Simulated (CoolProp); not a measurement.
The fluid at 293.15 K and 0.023 MPa expands adiabatically to 0.015 MPa with isentropic efficiency 0.7. The same conditions are run with several fluids, on thermodynamics alone (safety and materials aside).

The numbers come from the reference Helmholtz-energy equation of state of each fluid (c-C4F8 (RC318): Platzer 1990; R236FA: Pan 2012; diethyl ether: Thol 2014; R13: Platzer 1990; R407C: Lemmon 2003) in CoolProp. The equations of Platzer and Polt are older, rougher fits. Blends and air are pseudo-pure fits.

### Question
Rank c-C4F8 (RC318), R236FA, diethyl ether, R13, R407C by work (kJ/kg), highest first.

### Answer
diethyl ether (9.59), R407C (8.22), R13 (6.78), R236FA (4.70), c-C4F8 (RC318) (3.58)

```csv
fluid,final temperature (K),final density (kg/m³)
c-C4F8 (RC318),288.4,1.26
R236FA,287.2,0.960
diethyl ether,286.8,0.470
R13,282.3,0.669
R407C,282.8,0.552
```
